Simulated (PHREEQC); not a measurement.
PHREEQC input (ion-association model, phreeqc.dat):

```
SOLUTION 1
  temp 25
  units mg/L
  pH 3.05
  pe 10.5
  Na 12.1
  K 0.635
  Ca 91.1
  Mg 6.3
  Cl 66.5
  S(6) 278 as SO4
  Sr 2.05
  Zn 0.708
END
```

Output (species under 1e-10 mol/kgw left out):

```
Initial solution 1.

-----------------------------Solution composition------------------------------

	Elements           Molality       Moles

	Ca                2.274e-03   2.274e-03
	Cl                1.877e-03   1.877e-03
	K                 1.625e-05   1.625e-05
	Mg                2.593e-04   2.593e-04
	Na                5.266e-04   5.266e-04
	S(6)              2.895e-03   2.895e-03
	Sr                2.341e-05   2.341e-05
	Zn                1.084e-05   1.084e-05

----------------------------Description of solution----------------------------

                                       pH  =   3.050
                                       pe  =  10.500
    Specific Conductance (µS/cm,  25°C)  = 1027
                        Density (g/cm³)  =   0.99746
                               Volume (L)  =   1.00300
                        Activity of water  =   1.000
                 Ionic strength (mol/kgw)  =   1.077e-02
                       Mass of water (kg)  =   1.000e+00
                 Total alkalinity (eq/kg)  =  -1.129e-03
                       Temperature (°C)  =  25.00
                  Electrical balance (eq)  =  -8.603e-04
 Percent error, 100*(Cat-|An|)/(Cat+|An|)  =  -6.86
                               Iterations  =   4
                                  Total H  = 1.110136e+02
                                  Total O  = 5.551780e+01

----------------------------Distribution of species----------------------------

                                               Log       Log       Log    mole V
   Species          Molality    Activity  Molality  Activity     Gamma  cm³/mol

   H+              9.784e-04   8.913e-04    -3.009    -3.050    -0.041      0.00
   H2O             5.551e+01   9.999e-01     1.744    -0.000     0.000     18.07
Ca            2.274e-03
   Ca+2            1.924e-03   1.274e-03    -2.716    -2.895    -0.179    -17.92
   CaSO4           3.477e-04   3.486e-04    -3.459    -3.458     0.001      7.50
   CaHSO4+         2.272e-06   2.042e-06    -5.644    -5.690    -0.046     (0)
Cl            1.877e-03
   Cl-             1.877e-03   1.684e-03    -2.727    -2.774    -0.047     18.14
   ZnCl+           2.896e-08   2.601e-08    -7.538    -7.585    -0.047    -13.88
K             1.625e-05
   K+              1.607e-05   1.442e-05    -4.794    -4.841    -0.047      9.07
   KSO4-           1.729e-07   1.559e-07    -6.762    -6.807    -0.045     34.17
Mg            2.593e-04
   Mg+2            2.091e-04   1.394e-04    -3.680    -3.856    -0.176    -21.60
   MgSO4           5.016e-05   5.029e-05    -4.300    -4.299     0.001      5.84
Na            5.266e-04
   Na+             5.225e-04   4.705e-04    -3.282    -3.327    -0.046     -1.37
   NaSO4-          4.022e-06   3.629e-06    -5.396    -5.440    -0.045     14.36
S(6)          2.895e-03
   SO4-2           2.336e-03   1.539e-03    -2.631    -2.813    -0.181     14.78
   CaSO4           3.477e-04   3.486e-04    -3.459    -3.458     0.001      7.50
   HSO4-           1.484e-04   1.334e-04    -3.829    -3.875    -0.046     40.34
   MgSO4           5.016e-05   5.029e-05    -4.300    -4.299     0.001      5.84
   NaSO4-          4.022e-06   3.629e-06    -5.396    -5.440    -0.045     14.36
   SrSO4           3.878e-06   3.888e-06    -5.411    -5.410     0.001     24.24
   CaHSO4+         2.272e-06   2.042e-06    -5.644    -5.690    -0.046     (0)
   ZnSO4           2.065e-06   2.070e-06    -5.685    -5.684     0.001     21.71
   KSO4-           1.729e-07   1.559e-07    -6.762    -6.807    -0.045     34.17
   Zn(SO4)2-2      3.967e-08   2.590e-08    -7.402    -7.587    -0.185    -12.79
Sr            2.341e-05
   Sr+2            1.953e-05   1.296e-05    -4.709    -4.888    -0.178    -17.57
   SrSO4           3.878e-06   3.888e-06    -5.411    -5.410     0.001     24.24
Zn            1.084e-05
   Zn+2            8.702e-06   5.738e-06    -5.060    -5.241    -0.181    -25.14
   ZnSO4           2.065e-06   2.070e-06    -5.685    -5.684     0.001     21.71
   Zn(SO4)2-2      3.967e-08   2.590e-08    -7.402    -7.587    -0.185    -12.79
   ZnCl+           2.896e-08   2.601e-08    -7.538    -7.585    -0.047    -13.88

------------------------------Saturation indices-------------------------------

  Phase               SI** log IAP   log K(298 K,   1 atm)

  Celestite        -1.04     -7.70   -6.66  SrSO4
  Gypsum           -1.13     -5.71   -4.58  CaSO4:2H2O
  H2(g)           -27.15    -30.25   -3.10  H2
  H2O(g)           -1.50     -0.00    1.50  H2O
  Halite           -7.67     -6.10    1.57  NaCl
  O2(g)           -28.99    -31.88   -2.89  O2
  Sylvite          -8.51     -7.61    0.90  KCl
  Zn(OH)2(e)      -10.64      0.86   11.50  Zn(OH)2

**For a gas, SI = log10(fugacity). Fugacity = pressure * phi / 1 atm.
  For ideal gases, phi = 1.
```

Precipitation was switched off in this run. Rows of some solids may be left out of the saturation table.
